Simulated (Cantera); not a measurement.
A freely propagating, adiabatic, planar premixed flame of 9.51 % C₂H₄, 19.0 % O₂, 71.5 % N₂, equivalence ratio 1.5, unburnt at 675 K and 540000 Pa; multicomponent transport, grid criteria slope 0.08 and curve 0.16, no radiation.

Cantera simulation using GRI-Mech 3.0 (53 species, 325 reactions); the numbers are that mechanism's predictions, not measurements. GRI-Mech 3.0 was tuned for natural gas; its chemistry of ethylene as a main component is partial and can be far from experiment. Burning velocities carry a grid error of a few per cent, more on coarse grids.

x: mole fraction of selected species; z is measured from the peak of heat release.

| z (mm) | T (K) | u (m/s) | x C₂H₄ | x O₂ | x O | x HO₂ | x CH₂ | x NO₂ |
|---|---|---|---|---|---|---|---|---|
| -0.150 | 675 | 2.27 | 0.0950 | 0.190 | <1e-8 | 2.08e-7 | <1e-8 | <1e-8 |
| -0.0997 | 676 | 2.28 | 0.0948 | 0.190 | <1e-8 | 2.78e-6 | <1e-8 | <1e-8 |
| -0.0748 | 677 | 2.29 | 0.0945 | 0.189 | <1e-8 | 1.36e-5 | <1e-8 | <1e-8 |
| -0.0498 | 693 | 2.36 | 0.0936 | 0.186 | … | … | <1e-8 | … |
| -0.0249 | 892 | 3.10 | 0.0842 | 0.166 | 3.59e-6 | 0.000927 | 1.47e-7 | 2.41e-7 |
| -0.0125 | 1257 | 4.46 | 0.0609 | 0.129 | 6.67e-5 | 0.00128 | 7.81e-6 | 2.02e-7 |
| 0 | 1681 | 6.12 | 0.0277 | 0.0813 | 0.000313 | 0.000680 | 6.30e-5 | 6.83e-8 |
| 0.0125 | 1989 | 7.38 | 0.00702 | 0.0450 | 0.000477 | 0.000151 | 0.000170 | 1.82e-8 |
| 0.0249 | 2177 | 8.14 | 0.00101 | 0.0231 | 0.000578 | 3.66e-5 | 0.000181 | <1e-8 |
| 0.0498 | 2323 | 8.69 | 1.20e-5 | 0.00587 | 0.000621 | 5.40e-6 | 5.47e-5 | <1e-8 |
| 0.0997 | 2375 | 8.85 | 2.03e-8 | 0.000815 | 0.000477 | 9.44e-7 | 2.19e-6 | <1e-8 |
| 0.199 | 2401 | 8.93 | <1e-8 | 0.000313 | 0.000299 | 4.44e-7 | 1.89e-8 | <1e-8 |
| 0.399 | 2425 | 9.00 | <1e-8 | … | … | … | <1e-8 | <1e-8 |

Q: Complete the blanks.

A: 
- -0.0498, x O: 2.13e-8
- -0.0498, x HO₂: 9.92e-5
- -0.0498, x NO₂: 2.42e-8
- 0.399, x O₂: 0.000164
- 0.399, x O: 0.000160
- 0.399, x HO₂: 2.22e-7
